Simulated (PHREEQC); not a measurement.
Solution (40 °C): 3.5 mmol/kgw Ag2SO4 and 0.0026 mmol/kgw PbCl2. Closed to the air; pH follows from the charge balance.

Computed with PHREEQC (ion-association model, wateq4f.dat).

Question: Give the saturation index SI = log(IAP/K) of Larnakite (PbO:PbSO4), Litharge (PbO), Anglesite (PbSO4), Ag2O (Ag2O), before anything precipitates. Which could form?

Answer: Larnakite -0.86; Litharge -4.79; Anglesite -1.00; Ag2O -3.27. All of them are undersaturated. (pH 6.70.)

Constants without temperature data keep their 25 °C values here.

A positive SI says that a solid can form, not how fast.
